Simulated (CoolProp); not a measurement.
A single-stage vapour-compression cycle with the fluid: evaporating at 261.15 K (dew point), condensing at 287.15 K (bubble point), superheat 8 K, subcooling 2 K, compressor efficiency 0.65, no pressure losses. The same conditions are run with several fluids, on thermodynamics alone (safety and materials aside).

Model: reference Helmholtz-energy equation of state of each fluid (ammonia: Gao 2020; R13: Platzer 1990; CF3OCH3 (HFE-143m): Akasaka 2012; sulfur dioxide: Gao 2016; R236FA: Pan 2012; vinyl chloride: Thol 2022), in CoolProp. The equations of Platzer and Polt are older, rougher fits.

Q: Rank ammonia, R13, CF3OCH3 (HFE-143m), sulfur dioxide, R236FA, vinyl chloride by cooling COP, highest first.

A: vinyl chloride (6.00), R236FA (5.95), CF3OCH3 (HFE-143m) (5.91), sulfur dioxide (5.85), ammonia (5.80), R13 (4.71)

```csv
fluid,pressure ratio,discharge temperature (K),refrigerating effect (kJ/kg),volumetric capacity (kJ/m³)
ammonia,2.63,366.4,1210,2580
R13,1.93,308.5,79.8,6870
CF3OCH3 (HFE-143m),2.51,307.4,180,1410
sulfur dioxide,2.88,367.7,364,987
R236FA,2.89,301.5,142,637
vinyl chloride,2.56,333.8,324,1020
```
